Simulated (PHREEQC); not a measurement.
PHREEQC input (ion-association model with all activity coefficients set to 1, phreeqc.dat):

```
SOLUTION 1
  temp 58
  pressure 500
  units mol/kgw
  pH 7 charge
  Br 1.9
  Na 1.9
  Cl 0.26
  Ca 0.13
  Si 0.00033
END
```

Output:

```
Initial solution 1.

-----------------------------Solution composition------------------------------

	Elements           Molality       Moles

	Br                1.900e+00   1.900e+00
	Ca                1.300e-01   1.300e-01
	Cl                2.600e-01   2.600e-01
	Na                1.900e+00   1.900e+00
	Si                3.300e-04   3.300e-04

----------------------------Description of solution----------------------------

                                       pH  =   6.252      Charge balance
                                       pe  =   4.000
    Specific Conductance (µS/cm,  58°C)  = 238819
                        Density (g/cm³)  =   1.14798
                               Volume (L)  =   1.05399
                        Activity of water  =   0.929
                 Ionic strength (mol/kgw)  =   2.290e+00
                       Mass of water (kg)  =   1.000e+00
                 Total alkalinity (eq/kg)  =   1.840e-15
                       Temperature (°C)  =  58.00
                           Pressure (atm)  = 500.00
                  Electrical balance (eq)  =   1.777e-14
 Percent error, 100*(Cat-|An|)/(Cat+|An|)  =   0.00
                               Iterations  =   4
                                  Total H  = 1.110138e+02
                                  Total O  = 5.550754e+01

----------------------------Distribution of species----------------------------

                                               Log       Log       Log    mole V
   Species          Molality    Activity  Molality  Activity     Gamma  cm³/mol

   H+              5.599e-07   5.599e-07    -6.252    -6.252    -0.000      0.00
   OH-             2.018e-07   2.018e-07    -6.695    -6.695    -0.000     -0.61
   H2O             5.551e+01   9.288e-01     1.744    -0.032     0.000     17.93
Br            1.900e+00
   Br-             1.900e+00   1.900e+00     0.279     0.279    -0.000     26.95
Ca            1.300e-01
   Ca+2            1.300e-01   1.300e-01    -0.886    -0.886    -0.000    -12.56
   CaOH+           3.949e-08   3.949e-08    -7.403    -7.403    -0.000     (0)
Cl            2.600e-01
   Cl-             2.600e-01   2.600e-01    -0.585    -0.585    -0.000     19.65
H(0)          1.961e-24
   H2              9.803e-25   9.803e-25   -24.009   -24.009     0.000     28.38
Na            1.900e+00
   Na+             1.900e+00   1.900e+00     0.279     0.279    -0.000      2.26
   NaOH            3.953e-17   3.953e-17   -16.403   -16.403     0.000     (0)
O(0)          1.114e-35
   O2              5.571e-36   5.571e-36   -35.254   -35.254     0.000     31.24
Si            3.300e-04
   H4SiO4          3.297e-04   3.297e-04    -3.482    -3.482     0.000     50.45
   H3SiO4-         3.185e-07   3.185e-07    -6.497    -6.497    -0.000     30.70
   H2SiO4-2        3.986e-13   3.986e-13   -12.399   -12.399    -0.000     (0)

------------------------------Saturation indices-------------------------------

  Phase               SI** log IAP   log K(331 K, 500 atm)

  Chalcedony       -0.28     -3.42   -3.14  SiO2
  H2(g)           -20.64    -24.01   -3.37  H2
  H2O(g)           -0.64     -0.03    0.61  H2O
  Halite           -1.94     -0.31    1.64  NaCl
  O2(g)           -31.95    -35.25   -3.31  O2
  Quartz            0.06     -3.42   -3.48  SiO2
  SiO2(a)          -0.83     -3.42   -2.58  SiO2

**For a gas, SI = log10(fugacity). Fugacity = pressure * phi / 1 atm.
  For ideal gases, phi = 1.
```

This is a speciation only: nothing precipitates in the calculation. Examples of supersaturated solids here: Quartz (slow to form). Others may be too. Caution: at this ionic strength the ion-association model is outside its range; a Pitzer model would be the better tool where its parameters exist. Under pressure, the constants of complexes without a molar volume in the database are unreliable. Constants without temperature data keep their 25 °C values here. Rows of some solids may be left out of the saturation table. The pe isn't typed and stays at its default of 4, so the indices of metals, sulfur and redox gases mean little. Solids whose constants lack an enthalpy keep their 25 °C log K in the table. Solids without a molar volume get a wrong pressure term in the table.
